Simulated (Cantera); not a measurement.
A freely propagating, adiabatic, planar premixed flame of C2H6 : O2 : N2 = 1 : 3.18 : 12 (molar parts), unburnt at 400 K and 5.00 bar; mixture-averaged transport, grid criteria slope 0.08 and curve 0.16, no radiation.

Cantera simulation using GRI-Mech 3.0 (53 species, 325 reactions); the numbers are that mechanism's predictions, not measurements. Burning velocities carry a grid error of a few per cent, more on coarse grids.

**Question.** How do the results move with these cheaper or finer settings: unity-Lewis-number transport; multicomponent transport; multicomponent+Soret transport; grid criteria slope 0.5, curve 1; grid criteria slope 0.25, curve 0.5; grid criteria slope 0.03, curve 0.06?

**Answer.** 
```json
[
 {"setting": "as above", "laminar burning velocity": "45.7 cm/s", "thermal thickness": "0.0929 mm", "peak x(HCN)": "8.57e-6", "peak x(H2O2)": "0.000245", "grid points": "144"},
 {"setting": "unity-Lewis-number transport", "laminar burning velocity": "35.3 cm/s", "thermal thickness": "0.109 mm", "peak x(HCN)": "9.99e-6", "peak x(H2O2)": "0.000161", "grid points": "138"},
 {"setting": "multicomponent transport", "laminar burning velocity": "46.0 cm/s", "thermal thickness": "0.0942 mm", "peak x(HCN)": "8.60e-6", "peak x(H2O2)": "0.000246", "grid points": "145"},
 {"setting": "multicomponent+Soret transport", "laminar burning velocity": "45.4 cm/s", "thermal thickness": "0.0944 mm", "peak x(HCN)": "8.36e-6", "peak x(H2O2)": "0.000254", "grid points": "146"},
 {"setting": "grid criteria slope 0.5, curve 1", "laminar burning velocity": "51.0 cm/s", "thermal thickness": "0.100 mm", "peak x(HCN)": "8.85e-6", "peak x(H2O2)": "0.000285", "grid points": "36"},
 {"setting": "grid criteria slope 0.25, curve 0.5", "laminar burning velocity": "47.5 cm/s", "thermal thickness": "0.0956 mm", "peak x(HCN)": "8.57e-6", "peak x(H2O2)": "0.000254", "grid points": "61"},
 {"setting": "grid criteria slope 0.03, curve 0.06", "laminar burning velocity": "45.1 cm/s", "thermal thickness": "0.0922 mm", "peak x(HCN)": "8.27e-6", "peak x(H2O2)": "0.000241", "grid points": "361"}
]
```
The base run took about 9 core-seconds (a rough figure).
Unity Lewis numbers drop preferential diffusion, which matters most where H2 and H carry the flame; Soret adds thermal diffusion.
